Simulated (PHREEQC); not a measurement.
Consider water at 25 °C with 140 mmol/kgw NaH2PO4, 36 mmol/kgw NH3 and 27 mmol/kgw NaCl. It is in equilibrium with CO2 at log p = -2 (atm). Otherwise closed; pH follows from the charge balance.

All values are PHREEQC results (ion-association model, phreeqc.dat), not measurements.

| quantity | before | after |
|---|---|---|
| pH | 6.29 | 6.07 |
| ionic strength (mol/kgw) | 0.233 | 0.223 |
| H2PO4- (mol/kgw) | 0.104 | 0.116 |
| HPO4-2 (mol/kgw) | 0.0326 | 0.0217 |
| NaHPO4- (mol/kgw) | 0.00296 | 0.00201 |
| HCO3- (mol/kgw) | 0.000393 | 0.000237 |
| SI of Halite (NaCl) | -4.21 | -4.04 |

Problem. Name the change that produced these shifts.
(A) NH3 left out
(B) temperature from 25 to 30 °C
(C) NH3 replaced by NH4HF2 at the same molality
(D) 0.0033 mol/kgw HBr added
(E) 0.012 mol/kgw HCl added

Solution. E, 0.012 mol/kgw HCl added

This is a speciation only: nothing precipitates in the calculation.
